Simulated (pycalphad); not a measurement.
**Phase fields of Al-Ta as a text map**

All values are pycalphad results on the COST 507 light-alloy database (1999) (1 atm), not direct measurements. No gas phase is included, though pure Al would boil below 3050 K. The database dates from 1999; later assessments differ in places, in temperatures and in the compounds included. Kinetics are ignored, which matters at the lower temperatures.

Columns run from 0.2 at.% Ta, then 2 to 98 at.% in steps of 2, to 99.8 at.%; rows are temperatures in K.

```
 3050 aaaaaaaaaaaaaaaaaaaaaaaaaaaaaaaaaaaaaaaaaaaabbbbbbc
 2965 aaaaaaaaaaaaaaaaaaaaaaaaaaaaaaaaaaaaaaaaaabbbbbbbcc
 2880 aaaaaaaaaaaaaaaaaaaaaaaaaaaaaaaaaaaaaaaabbbbbbbbbcc
 2795 aaaaaaaaaaaaaaaaaaaaaaaaaaaaaaaaaaaaaaabbbbbbbbbbcc
 2710 aaaaaaaaaaaaaaaaaaaaaaaaaaaaaaaaaaaaaabbbbbbbbbbccc
 2625 aaaaaaaaaaaaaaaaaaaaaaaaaaaaaaaaaaaaabbbbbbbbbbbccc
 2540 aaaaaaaaaaaaaaaaaaaaaaaaaaaaaaaaaaaabbbbbbbbbbbcccc
 2455 aaaaaaaaaaaaaaaaaaaaaaaaaaaaaaaaaaabbbbbbbbbbbbcccc
 2370 aaaaaaaaaaaaaaaaaaaaaaaaaaaaaaaaaabbbbbbbbbbbbccccc
 2285 aaaaaaaaaaaaaaaaaaaaaaaaaaaaaaaaabbbbbbbbbbbbcccccc
 2200 aaaaaaaaaaaaaaaaaaaaaaaaaaaaaaddddddeffffffffcccccc
 2115 aaaaaaaaaaaaaaaaaaaaaaaaaaaadddddddeeffffffffcccccc
 2030 aaaaaaaaaaaaaaaaaaaaaaaaaaadddddddeeefffffffffccccc
 1945 aaaaaaaaaaaaaaaaaaaaaaaaadddddddeeeeefffffffffccccc
 1860 aaaaaaaagggggggggaaaaaaaddddddeeeeeeeffffffffffcccc
 1775 aaaaagggggggghhhhhhh?iiiiiiiieeeeeeeeffffffffffcccc
 1690 aaagggggggggghhhhhhh?iiiiiiiieeeeeeeefffffffffffccc
 1605 aaggggggggggghhhhhhh?iiiiiiiieeeeeeeefffffffffffccc
 1520 agggggggggggghhhhhhh?iiiiiiiieeeeeeeefffffffffffccc
 1435 aggggggggggggjjjjjjj?kkkkkkkkeeeeeeeeffffffffffffcc
 1350 aggggggggggggjjjjjjj?kkkkkkkkeeeeeeeeffffffffffffcc
 1265 aggggggggggggjjjjjjj?kkkkkkkkkeeeeeeeffffffffffffcc
 1180 gggggggggggggjjjjjjj?kkkkkkkkkeeeeeeeffffffffffffcc
 1095 gggggggggggggjjjjjjj?kkkkkkkkkeeeeeeefffffffffffffc
 1010 gggggggggggggjjjjjjj?kkkkkkkkkeeeeeeefffffffffffffc
  925 llllllllllllljjjjjjj?kkkkkkkkkeeeeeeefffffffffffffc
  840 llllllllllllljjjjjjj?kkkkkkkkkeeeeeeefffffffffffffc
  755 llllllllllllljjjjjjj?kkkkkkkkkeeeeeeefffffffffffffc
  670 llllllllllllljjjjjjj?kkkkkkkkkkeeeeeefffffffffffffc
  585 llllllllllllljjjjjjj?kkkkkkkkkkeeeeeeffffffffffffff
  500 llllllllllllljjjjjjj?kkkkkkkkkkeeeeeeffffffffffffff
```

Key: a = LIQUID; b = BCC_A2 + LIQUID; c = BCC_A2; d = LIQUID + SIGMA; e = SIGMA; f = BCC_A2 + SIGMA; g = AL3M_D022 + LIQUID; h = AL3M_D022 + AL3TA2_H; i = AL3TA2_H + SIGMA; j = AL3M_D022 + AL3TA2_L; k = AL3TA2_L + SIGMA; l = AL3M_D022 + FCC_A1.

Database names, with the compositions (at.%) that they take in these runs: SIGMA: Ta 57-73 Al 27-43; AL3M_D022: Al 75 Ta 25; AL3TA2_H: Al 60 Ta 40; AL3TA2_L: Al 60 Ta 40. FCC_A1 is fcc; BCC_A2 is bcc.
